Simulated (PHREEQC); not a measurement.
NaOH is added in steps, without added water, to 1 kg of water holding 7.5 mmol/kgw CuCl2 and 17 mmol/kgw HNO3, at 25 °C. Oxygen is held at 0.21 atm. No CO2 enters from the air. The run lets Tenorite, Atacamite, Cu2(OH)3NO3, Halite precipitate or redissolve, and no other solid.

Base run: PHREEQC, ion-association model, wateq4f.dat. Each further column changes one thing. The table gives Cu+2 (mol/kgw).

```
NaOH added (mol)      base  temperature from 25 to 50 °C  0.0088 mol/kgw KCl added  no solid may form
----------------  --------  ----------------------------  ------------------------  -----------------
0                  0.00735                       0.00707                   0.00727            0.00735
0.0034             0.00735                       0.00707                   0.00727            0.00735
0.0068             0.00735                       0.00707                   0.00727            0.00735
0.0119             0.00735                       0.00707                   0.00727            0.00735
0.0153             0.00735                       0.00707                   0.00727            0.00735
0.0187             0.00622                       0.00598                   0.00616            0.00574
0.0221             0.00401                           ___                   0.00397            0.00270
0.0272            0.000684                      0.000658                  0.000677           0.000308
0.0306             9.06e-5                      0.000268                       ___            4.68e-5
0.034                    0                           ___                         0           2.66e-11
```

Problem. Complete the blanks.

Solution. 
- 0.0221, temperature from 25 to 50 °C: 0.00386
- 0.0306, 0.0088 mol/kgw KCl added: 3.75e-5
- 0.034, temperature from 25 to 50 °C: 1.13e-14

The database's constant for dissolved Cu(OH)2 is higher than later reviews accept. Away from 25 °C the constants follow the database's enthalpies or fits; those with neither stay at their 25 °C values. In at least one series the solution becomes supersaturated in solids that the run did not let form, among them Tenorite, Atacamite, Cu2(OH)3NO3.
